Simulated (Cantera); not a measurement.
Stirred combustor or abatement burner

A perfectly stirred reactor is fed with 3.32 % C2H4, 20.3 % O2, 76.3 % N2, 0.106 % H2, equivalence ratio 0.49, at 1.00 atm; it is adiabatic with a 575 K inlet, and is followed from long to short residence time, starting on the burning branch (τ in s: 0.22, 0.075, 0.025, 0.0086, 0.0029, 0.00099, 0.00034, 0.00011, 3.9e-05).

Detailed kinetics in Cantera: GRI-Mech 3.0 (53 species, 325 reactions). GRI-Mech 3.0 was tuned for natural gas; its chemistry of ethylene as a main component is partial and can be far from experiment.

```
τ (s)    T (K)    x C2H4   x O2   x H2O    x C2H6   x H2O2   x CH2CO     x NO
-------  -----  --------  -----  ------  --------  -------  --------  -------
0.22      1803   2.68e-6  0.103  0.0669    <1e-12  4.23e-8   1.53e-6  4.24e-5
0.075     1798   5.11e-6  0.103  0.0666  2.66e-12  6.44e-8   3.24e-6  3.24e-5
0.025     1789   9.49e-6  0.103  0.0662  9.38e-12  1.01e-7   6.61e-6  2.43e-5
0.0086    1772   1.71e-5  0.103  0.0656  3.00e-11  1.55e-7   1.26e-5  1.73e-5
0.0029    1743   3.18e-5  0.103  0.0646  1.03e-10  2.41e-7   2.35e-5  1.23e-5
0.00099   1695   6.31e-5  0.105  0.0632  4.30e-10  3.82e-7   4.24e-5  9.38e-6
0.00034   1619  0.000148  0.108  0.0614   2.82e-9  6.49e-7   8.08e-5  6.44e-6
0.00011   1487  0.000624  0.117  0.0586   7.86e-8  1.48e-6  0.000229  1.95e-6
3.9e-5     575    0.0332  0.203  <1e-12    <1e-12   <1e-12    <1e-12   <1e-12
```
x: mole fraction; the columns are a selection and need not sum to one.
